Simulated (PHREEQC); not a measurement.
NaOH is added in steps, without added water, to 1 kg of water holding 0.086 mol/kgw H3AsO3 and 0.00058 mol/kgw H2SO4, at 25 °C. No oxygen is let in. The system is closed to CO2. Only these solids could form: Arsenolite, Mirabilite.

Base run: PHREEQC, ion-association model, wateq4f.dat. Each further column changes one thing. The table gives HSO4- (mol/kgw).

| NaOH added (mol) | base | metal-ligand complexes left out | Davies equation for every ion | Debye-Hückel limiting law | all activity coefficients set to 1 |
|---|---|---|---|---|---|
| 0 | 4.64e-5 | 4.64e-5 | 4.63e-5 | ___ | ___ |
| 0.01375 | 1.78e-10 | ___ | 1.76e-10 | 1.69e-10 | 2.18e-10 |
| 0.0275 | 6.26e-11 | 6.72e-11 | 6.18e-11 | 5.74e-11 | 7.95e-11 |
| 0.04125 | 2.95e-11 | 3.24e-11 | 2.90e-11 | 2.62e-11 | 3.79e-11 |
| 0.055 | 1.45e-11 | ___ | 1.43e-11 | 1.26e-11 | 1.87e-11 |
| 0.06875 | 6.32e-12 | 7.23e-12 | 6.24e-12 | 5.34e-12 | 8.11e-12 |
| 0.0825 | 1.34e-12 | 1.56e-12 | 1.32e-12 | ___ | 1.70e-12 |
| 0.09625 | 3.37e-14 | 3.97e-14 | 3.26e-14 | 2.74e-14 | 4.19e-14 |
| 0.11 | 1.31e-14 | 1.57e-14 | 1.27e-14 | 1.05e-14 | 1.61e-14 |

Question: What belongs in the gaps?

Answer: 
- 0, Debye-Hückel limiting law: 4.59e-5
- 0, all activity coefficients set to 1: 5.42e-5
- 0.01375, metal-ligand complexes left out: 1.85e-10
- 0.055, metal-ligand complexes left out: 1.63e-11
- 0.0825, Debye-Hückel limiting law: 1.11e-12
